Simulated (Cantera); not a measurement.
An isothermal, constant-pressure homogeneous reactor starts with 1.08 % CH4, 98.5 % H2, 0.394 % CO2, at 2350 K and 24.0 Torr.

Cantera simulation using GRI-Mech 3.0 (53 species, 325 reactions); the numbers are that mechanism's predictions, not measurements. GRI-Mech 3.0 stops at C3 and has no aromatics, soot or wall deposition, so with more carbon than oxygen in the feed, carbon stays in small species such as C2H2 where larger ones or solid carbon would form. Radical loss at walls, strong at low pressure, is not modelled.

x: mole fraction; the columns are a selection and need not sum to one.

| t (s) | x CH4 | x H2 | x CO2 | x H2O2 | x H2O | x CH2O | x H |
|---|---|---|---|---|---|---|---|
| 0.000400 | ? | 0.981 | 0.00360 | <1e-12 | 0.000325 | 5.97e-8 | 0.00411 |
| 0.000972 | ? | 0.975 | 0.00238 | <1e-12 | 0.00153 | 1.15e-7 | 0.00943 |
| 0.00236 | ? | 0.965 | 0.000294 | <1e-12 | 0.00354 | 1.40e-7 | 0.0181 |
| 0.00574 | ? | 0.960 | 2.75e-6 | <1e-12 | 0.00364 | 7.38e-8 | 0.0257 |
| 0.0139 | ? | 0.955 | 2.60e-6 | <1e-12 | 0.00326 | 2.39e-8 | 0.0318 |
| 0.0339 | ? | 0.949 | 2.32e-6 | <1e-12 | 0.00244 | 1.08e-8 | 0.0387 |
| 0.0823 | ? | 0.940 | 1.26e-6 | <1e-12 | 0.00104 | 3.49e-9 | 0.0481 |
| 0.200 | ? | 0.930 | 1.20e-7 | <1e-12 | 8.57e-5 | 2.08e-10 | 0.0591 |
| 0.486 | 4.49e-6 | 0.923 | 9.16e-11 | <1e-12 | 6.46e-8 | 9.06e-11 | 0.0663 |
| 1.18 | 4.19e-6 | 0.922 | 1.38e-11 | <1e-12 | 9.78e-9 | 8.87e-11 | 0.0674 |
| 2.87 | 4.19e-6 | 0.922 | 1.38e-11 | <1e-12 | 9.77e-9 | 8.87e-11 | 0.0674 |
| 6.97 | 4.19e-6 | 0.922 | 1.38e-11 | <1e-12 | 9.77e-9 | 8.87e-11 | 0.0674 |
| 16.9 | 4.19e-6 | 0.922 | 1.38e-11 | <1e-12 | 9.77e-9 | 8.87e-11 | 0.0674 |
| 41.2 | 4.19e-6 | 0.922 | 1.38e-11 | <1e-12 | 9.77e-9 | 8.87e-11 | 0.0674 |
| 100 | 4.19e-6 | 0.922 | 1.38e-11 | <1e-12 | 9.77e-9 | 8.87e-11 | 0.0674 |

Problem. Fill in the missing entries.

Solution. 
- 0.000400, x CH4: 0.00998
- 0.000972, x CH4: 0.00876
- 0.00236, x CH4: 0.00559
- 0.00574, x CH4: 0.00177
- 0.0139, x CH4: 0.000432
- 0.0339, x CH4: 0.000182
- 0.0823, x CH4: 9.15e-5
- 0.200, x CH4: 2.34e-5
